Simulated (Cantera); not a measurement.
A closed system holds: 1 mol C2H5OH, 0.035 mol H2O, 0.21 mol N2, held at 2700 K and 10.0 mbar.

Equilibrium computed with Cantera from the NASA thermochemical tables; the gas is ideal and each condensed phase is pure. Candidate condensed phases: C, C6H6, C7H8, C8H18, H2O; 136 gas species. Kinetics and transport are ignored.

### Question
What is the equilibrium state?

### Answer
```
Property                Result
-------------------  ---------
x(H2)                    0.388
x(H)                     0.354
x(CO)                    0.199
x(N2)                   0.0326
x(HCN)                  0.0126
x(C2H2 (acetylene))    0.00915
x(HNC)                 0.00183
x(C2H)                0.000886
x(C3)                 0.000880
n(C(graphite))       0.762 mol
gas amount           5.214 mol
```
